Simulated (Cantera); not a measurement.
# Premixed flame

A freely propagating, adiabatic, planar premixed flame of 6.58 % CH4, 0.493 % H2, 20.6 % O2, 72.3 % N2, equivalence ratio 0.65, unburnt at 475 K and 1.01 bar; multicomponent+Soret transport, grid criteria slope 0.08 and curve 0.16, no radiation.

Computed with Cantera and GRI-Mech 3.0 (53 species, 325 reactions). Burning velocities carry a grid error of a few per cent, more on coarse grids.

```json
[
 {"z (mm)": "-1.45", "T (K)": "475", "u (m/s)": "0.517", "x CH4": "0.0657", "x H2": "0.00491", "x O2": "0.206", "x CH2CO": "<1e-8", "x H2O2": "3.43e-8", "x O": "<1e-8"},
 {"z (mm)": "-0.964", "T (K)": "478", "u (m/s)": "0.520", "x CH4": "0.0654", "x H2": "0.00489", "x O2": "0.206", "x CH2CO": "1.05e-8", "x H2O2": "3.86e-7", "x O": "<1e-8"},
 {"z (mm)": "-0.723", "T (K)": "489", "u (m/s)": "0.532", "x CH4": "0.0645", "x H2": "0.00489", "x O2": "0.205", "x CH2CO": "7.12e-8", "x H2O2": "1.69e-6", "x O": "<1e-8"},
 {"z (mm)": "-0.482", "T (K)": "553", "u (m/s)": "0.602", "x CH4": "0.0602", "x H2": "0.00506", "x O2": "0.202", "x CH2CO": "8.29e-7", "x H2O2": "9.12e-6", "x O": "1.64e-8"},
 {"z (mm)": "-0.241", "T (K)": "881", "u (m/s)": "0.964", "x CH4": "0.0423", "x H2": "0.00607", "x O2": "0.175", "x CH2CO": "1.10e-5", "x H2O2": "2.83e-5", "x O": "4.37e-6"},
 {"z (mm)": "-0.120", "T (K)": "1215", "u (m/s)": "1.34", "x CH4": "0.0237", "x H2": "0.00690", "x O2": "0.143", "x CH2CO": "3.36e-5", "x H2O2": "2.13e-5", "x O": "7.67e-5"},
 {"z (mm)": "0", "T (K)": "1541", "u (m/s)": "1.70", "x CH4": "0.00558", "x H2": "0.00639", "x O2": "0.106", "x CH2CO": "3.89e-5", "x H2O2": "1.97e-6", "x O": "0.000868"},
 {"z (mm)": "0.120", "T (K)": "1681", "u (m/s)": "1.85", "x CH4": "0.000365", "x H2": "0.00406", "x O2": "0.0861", "x CH2CO": "5.31e-6", "x H2O2": "6.45e-7", "x O": "0.00289"},
 {"z (mm)": "0.241", "T (K)": "1737", "u (m/s)": "1.91", "x CH4": "1.35e-5", "x H2": "0.00296", "x O2": "0.0798", "x CH2CO": "2.26e-7", "x H2O2": "5.31e-7", "x O": "0.00352"},
 {"z (mm)": "0.482", "T (K)": "1804", "u (m/s)": "1.97", "x CH4": "2.88e-8", "x H2": "0.00232", "x O2": "0.0758", "x CH2CO": "<1e-8", "x H2O2": "3.84e-7", "x O": "0.00301"},
 {"z (mm)": "0.964", "T (K)": "1870", "u (m/s)": "2.04", "x CH4": "<1e-8", "x H2": "0.00146", "x O2": "0.0736", "x CH2CO": "<1e-8", "x H2O2": "2.42e-7", "x O": "0.00183"},
 {"z (mm)": "1.93", "T (K)": "1915", "u (m/s)": "2.08", "x CH4": "<1e-8", "x H2": "0.000659", "x O2": "0.0728", "x CH2CO": "<1e-8", "x H2O2": "1.39e-7", "x O": "0.000803"},
 {"z (mm)": "3.86", "T (K)": "1937", "u (m/s)": "2.10", "x CH4": "<1e-8", "x H2": "0.000249", "x O2": "0.0727", "x CH2CO": "<1e-8", "x H2O2": "8.06e-8", "x O": "0.000302"}
]
```
x: mole fraction of selected species; z is measured from the peak of heat release.

| Quantity | Value |
|---|---|
| laminar burning velocity | 51.6 cm/s |
| thermal thickness | 0.482 mm |
| peak x(CH2CO) | 4.56e-5 |
| peak x(H2O2) | 2.90e-5 |
| peak x(O) | 0.00352 |
| grid points | 133 |
